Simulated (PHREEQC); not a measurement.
Part of a PHREEQC output (ion-association model, phreeqc.dat) (species under 1e-09 mol/kgw left out):

```
Initial solution 1.

-----------------------------Solution composition------------------------------

	Elements           Molality       Moles

	C(4)              2.400e-02   2.400e-02
	Na                2.506e-02   2.506e-02
	S(6)              5.300e-04   5.300e-04

----------------------------Description of solution----------------------------

                                       pH  =   8.161      Charge balance
                                       pe  =   4.000
    Specific Conductance (µS/cm,  25°C)  = 2129
                        Density (g/cm³)  =   0.99856
                               Volume (L)  =   1.00353
                        Activity of water  =   0.999
                 Ionic strength (mol/kgw)  =   2.547e-02
                       Mass of water (kg)  =   1.000e+00
                 Total alkalinity (eq/kg)  =   2.400e-02
                       Total CO2 (mol/kg)  =   2.400e-02
                       Temperature (°C)  =  25.00
                  Electrical balance (eq)  =  -1.960e-11
 Percent error, 100*(Cat-|An|)/(Cat+|An|)  =  -0.00
                               Iterations  =   6
                                  Total H  = 1.110358e+02
                                  Total O  = 5.558003e+01

----------------------------Distribution of species----------------------------

                                               Log       Log       Log    mole V
   Species          Molality    Activity  Molality  Activity     Gamma  cm³/mol

   OH-             1.718e-06   1.467e-06    -5.765    -5.834    -0.069     -3.96
   H+              7.832e-09   6.895e-09    -8.106    -8.161    -0.055      0.00
   H2O             5.551e+01   9.992e-01     1.744    -0.000     0.000     18.07
C(4)          2.400e-02
   HCO3-           2.315e-02   2.000e-02    -1.636    -1.699    -0.063     24.86
   CO2             3.085e-04   3.103e-04    -3.511    -3.508     0.003     34.43
   CO3-2           2.440e-04   1.360e-04    -3.613    -3.866    -0.254     -4.78
   NaHCO3          2.381e-04   2.395e-04    -3.623    -3.621     0.003      1.80
   NaCO3-          6.282e-05   5.393e-05    -4.202    -4.268    -0.066     -0.79
   (CO2)2          1.757e-09   1.768e-09    -8.755    -8.753     0.003     68.87
Na            2.506e-02
   Na+             2.473e-02   2.129e-02    -1.607    -1.672    -0.065     -1.30
   NaHCO3          2.381e-04   2.395e-04    -3.623    -3.621     0.003      1.80
   NaCO3-          6.282e-05   5.393e-05    -4.202    -4.268    -0.066     -0.79
   NaSO4-          3.376e-05   2.917e-05    -4.472    -4.535    -0.063     14.86
S(6)          5.300e-04
   SO4-2           4.962e-04   2.734e-04    -3.304    -3.563    -0.259     15.00
   NaSO4-          3.376e-05   2.917e-05    -4.472    -4.535    -0.063     14.86

------------------------------Saturation indices-------------------------------

  Phase               SI** log IAP   log K(298 K,   1 atm)

  CO2(g)           -2.04     -3.51   -1.47  CO2
  H2(g)           -24.37    -27.47   -3.10  H2
  H2O(g)           -1.50     -0.00    1.50  H2O
  O2(g)           -34.54    -37.43   -2.89  O2

**For a gas, SI = log10(fugacity). Fugacity = pressure * phi / 1 atm.
  For ideal gases, phi = 1.
```

Q: What share of the C does its main species hold, and what mean charge does dissolved C carry?

A: HCO3- holds 96 % of the C; over all its species the charge per C is -0.99.

No solid was allowed to form. Species that the database lacks are ignored. Rows of some solids may be left out of the saturation table. The pe isn't typed and stays at its default of 4, so the indices of metals, sulfur and redox gases mean little.
